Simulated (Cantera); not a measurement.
**Reactions in the system N-O-Ti**

Standard-state values (1 bar) from the NASA 1993 polynomials, evaluated with Cantera. Values are per mole of reaction as written; species without (g) are pure solids or liquids, kept so even where they would boil at 1 bar. TiO: taken at fixed stoichiometry.

3 N₂O(g) + Ti₄O₇ ⇌ 6 NO(g) + 4 TiO

```
T (K)  ΔH° (kJ)  ΔS° (J/K)  ΔG° (kJ)  log10 K  condensed phases
-----  --------  ---------  --------  -------  ----------------
1075     1521.6      523.7     958.6   -46.58  Ti₄O₇(s), TiO(s)
1275     1535.7      534.7     854.0   -34.99  Ti₄O₇(s), TiO(s)
1475     1535.0      534.1     747.2   -26.46  Ti₄O₇(s), TiO(s)
1675     1536.1      534.8     640.3   -19.97  Ti₄O₇(s), TiO(s)
1875     1539.3      536.6     533.2   -14.85  Ti₄O₇(s), TiO(s)
2075     1477.4      501.9     436.0   -10.98  Ti₄O₇(l), TiO(l)
2275     1464.6      496.0     336.3    -7.72  Ti₄O₇(l), TiO(l)
2475     1451.8      490.6     237.6    -5.01  Ti₄O₇(l), TiO(l)
2675     1438.9      485.6     140.0    -2.73  Ti₄O₇(l), TiO(l)
2875     1426.0      480.9      43.4    -0.79  Ti₄O₇(l), TiO(l)
```

2 TiO(g) + N₂O(g) ⇌ 2 N(g) + Ti₂O₃

```csv
T (K),ΔH° (kJ),ΔS° (J/K),ΔG° (kJ),log10 K,condensed phases
1075,-722.1,-232.4,-472.3,22.95,Ti₂O₃(s)
1275,-710.6,-222.6,-426.8,17.49,Ti₂O₃(s)
1475,-699.3,-214.3,-383.1,13.57,Ti₂O₃(s)
1675,-687.9,-207.1,-341.0,10.63,Ti₂O₃(s)
1875,-676.6,-200.7,-300.2,8.36,Ti₂O₃(s)
2075,-665.4,-195.0,-260.7,6.56,Ti₂O₃(s)
2275,-549.1,-140.2,-230.1,5.28,Ti₂O₃(l)
2475,-537.5,-135.3,-202.6,4.28,Ti₂O₃(l)
2675,-526.1,-130.9,-175.9,3.44,Ti₂O₃(l)
2875,-514.9,-126.9,-150.2,2.73,Ti₂O₃(l)
```
